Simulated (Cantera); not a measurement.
Cantera with NASA thermochemical tables; ideal gases at 1 bar, condensed phases pure. Values are per mole of reaction as written; species without (g) are pure solids or liquids, kept so even where they would boil at 1 bar. TiO: taken at fixed stoichiometry.

Between 498 and 548 K, where is each reaction favourable under standard conditions?
- Ti₂O₃ + Ti ⇌ 3 TiO(g)
- 2 TiCl₄ + 7 Ti₂O₃ ⇌ 3 Ti₄O₇ + 4 TiCl₂
- 3 TiO + 2 TiCl₃(g) ⇌ 3 TiOCl₂(g) + 2 Ti


- Ti₂O₃ + Ti ⇌ 3 TiO(g): ΔG° is 1391 kJ at 498 K and 1363 kJ at 548 K; it stays positive (K < 1). ΔH° is 1672 kJ and ΔS° 564 J/K at 548 K.
- 2 TiCl₄ + 7 Ti₂O₃ ⇌ 3 Ti₄O₇ + 4 TiCl₂: ΔG° is 34 kJ at 498 K and 43 kJ at 548 K; it stays positive (K < 1). ΔH° is -57 kJ and ΔS° -182 J/K at 548 K.
- 3 TiO + 2 TiCl₃(g) ⇌ 3 TiOCl₂(g) + 2 Ti: ΔG° is 928 kJ at 498 K and 914 kJ at 548 K; it stays positive (K < 1). ΔH° is 1067 kJ and ΔS° 279 J/K at 548 K.
